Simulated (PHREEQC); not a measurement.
Part of a PHREEQC output (ion-association model, wateq4f.dat) (species under 1e-09 mol/kgw left out):

```
Initial solution 1.

-----------------------------Solution composition------------------------------

	Elements           Molality       Moles

	B                 2.400e-03   2.400e-03
	Cd                1.500e-03   1.500e-03
	Cl                3.000e-03   3.000e-03
	F                 3.800e-01   3.800e-01
	Na                1.900e-01   1.900e-01

----------------------------Description of solution----------------------------

                                       pH  =   3.403      Charge balance
                                       pe  =   4.000
                        Activity of water  =   0.992
                 Ionic strength (mol/kgw)  =   1.877e-01
                       Mass of water (kg)  =   1.000e+00
                 Total alkalinity (eq/kg)  =  -1.900e-01
                       Temperature (°C)  =  68.00
                  Electrical balance (eq)  =  -4.686e-17
 Percent error, 100*(Cat-|An|)/(Cat+|An|)  =  -0.00
                               Iterations  =  10
                                  Total H  = 1.111953e+02
                                  Total O  = 5.550624e+01

----------------------------Distribution of species----------------------------

                                               Log       Log       Log    mole V
   Species          Molality    Activity  Molality  Activity     Gamma  cm³/mol

   H+              5.024e-04   3.952e-04    -3.299    -3.403    -0.104      0.00
   H2O             5.551e+01   9.916e-01     1.744    -0.004     0.000     18.40
B             2.400e-03
   BF4-            2.381e-03   1.586e-03    -2.623    -2.800    -0.176     (0)
   BF3OH-          1.840e-05   1.226e-05    -4.735    -4.912    -0.176     (0)
   BF2(OH)2-       1.000e-06   6.662e-07    -6.000    -6.176    -0.176     (0)
   H3BO3           3.796e-09   3.963e-09    -8.421    -8.402     0.019     (0)
Cd            1.500e-03
   Cd+2            9.637e-04   2.737e-04    -3.016    -3.563    -0.547     (0)
   CdF+            3.951e-04   2.885e-04    -3.403    -3.540    -0.137     (0)
   CdCl+           8.254e-05   6.025e-05    -4.083    -4.220    -0.137     (0)
   CdF2            5.809e-05   6.065e-05    -4.236    -4.217     0.019     (0)
   CdCl2           5.616e-07   5.864e-07    -6.251    -6.232     0.019     (0)
   CdCl3-          1.815e-09   1.325e-09    -8.741    -8.878    -0.137     (0)
   CdOH+           1.270e-09   9.270e-10    -8.896    -9.033    -0.137     (0)
Cl            3.000e-03
   Cl-             2.916e-03   2.033e-03    -2.535    -2.692    -0.157     (0)
   CdCl+           8.254e-05   6.025e-05    -4.083    -4.220    -0.137     (0)
   CdCl2           5.616e-07   5.864e-07    -6.251    -6.232     0.019     (0)
   CdCl3-          1.815e-09   1.325e-09    -8.741    -8.878    -0.137     (0)
F             3.800e-01
   F-              1.209e-01   8.371e-02    -0.918    -1.077    -0.159     (0)
   HF              1.095e-01   1.143e-01    -0.961    -0.942     0.019     (0)
   HF2-            6.057e-02   4.195e-02    -1.218    -1.377    -0.159     (0)
   NaF             6.171e-03   6.444e-03    -2.210    -2.191     0.019     (0)
   H2F2            6.145e-03   6.416e-03    -2.211    -2.193     0.019     (0)
   BF4-            2.381e-03   1.586e-03    -2.623    -2.800    -0.176     (0)
   CdF+            3.951e-04   2.885e-04    -3.403    -3.540    -0.137     (0)
   CdF2            5.809e-05   6.065e-05    -4.236    -4.217     0.019     (0)
   BF3OH-          1.840e-05   1.226e-05    -4.735    -4.912    -0.176     (0)
   BF2(OH)2-       1.000e-06   6.662e-07    -6.000    -6.176    -0.176     (0)
Na            1.900e-01
   Na+             1.838e-01   1.338e-01    -0.736    -0.874    -0.138     (0)
   NaF             6.171e-03   6.444e-03    -2.210    -2.191     0.019     (0)

------------------------------Saturation indices-------------------------------

  Phase               SI** log IAP   log K(341 K,   1 atm)

  Cd(BO2)2        -23.39    -13.55    9.84  Cd(BO2)2
  Cd(gamma)       -23.48    -11.56   11.91  Cd
  Cd(OH)2         -10.41      3.24   13.65  Cd(OH)2
  Cd(OH)2(a)       -8.57      3.24   11.81  Cd(OH)2
  CdCl2            -7.85     -8.95   -1.09  CdCl2
  CdCl2:2.5H2O     -7.17     -8.96   -1.78  CdCl2:2.5H2O
  CdCl2:H2O        -7.07     -8.95   -1.88  CdCl2:H2O
  CdF2             -1.84     -5.72   -3.88  CdF2
  CdMetal         -23.39    -11.56   11.83  Cd
  CdOHCl           -5.69     -2.86    2.84  CdOHCl
  H2(g)           -14.81    -18.12   -3.31  H2
  H2O(g)           -0.54     -0.00    0.54  H2O
  Halite           -5.23     -3.57    1.67  NaCl
  Monteponite      -8.24      3.24   11.48  CdO
  O2(g)           -40.94    -44.02   -3.08  O2

**For a gas, SI = log10(fugacity). Fugacity = pressure * phi / 1 atm.
  For ideal gases, phi = 1.
```

**Question.** What share of the F does its main species hold, and what mean charge does dissolved F carry?

**Answer.** HF2- holds 32 % of the F; over all its species the charge per F is -0.48.

No solid was allowed to form. Species that the database lacks are ignored. Away from 25 °C the constants follow the database's enthalpies or fits; those with neither stay at their 25 °C values. Real BF4- forms and hydrolyses slowly; the run takes it at equilibrium. Rows of some solids may be left out of the saturation table. The pe isn't typed and stays at its default of 4, so the indices of metals, sulfur and redox gases mean little. Solids whose constants lack an enthalpy keep their 25 °C log K in the table.
